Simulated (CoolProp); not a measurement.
The fluid at 425.4 K and 0.16 MPa expands adiabatically to 0.0167 MPa with isentropic efficiency 0.85. The same conditions are run with several fluids, on thermodynamics alone (safety and materials aside).

Computed with CoolProp (reference Helmholtz-energy equation of state of each fluid (R115: Lemmon 2016; R407C: Lemmon 2003; CHF3 (R23): Penoncello 2003; R1233zd(E): Akasaka 2022; the fluoroketone C6F12O (FK-5-1-12): McLinden 2015)). Blends and air are pseudo-pure fits.

### Question
Rank R115, R407C, CHF3 (R23), R1233zd(E), the fluoroketone C6F12O (FK-5-1-12) by work (kJ/kg), highest first.

### Answer
CHF3 (R23) (83.0), R407C (70.3), R1233zd(E) (47.7), R115 (40.7), the fluoroketone C6F12O (FK-5-1-12) (20.5)

| fluid | final temperature (K) | final density (kg/m³) |
|---|---|---|
| R115 | 375.9 | 0.826 |
| R407C | 351.6 | 0.493 |
| CHF3 (R23) | 325.7 | 0.432 |
| R1233zd(E) | 372.1 | 0.706 |
| the fluoroketone C6F12O (FK-5-1-12) | 403.0 | 1.58 |
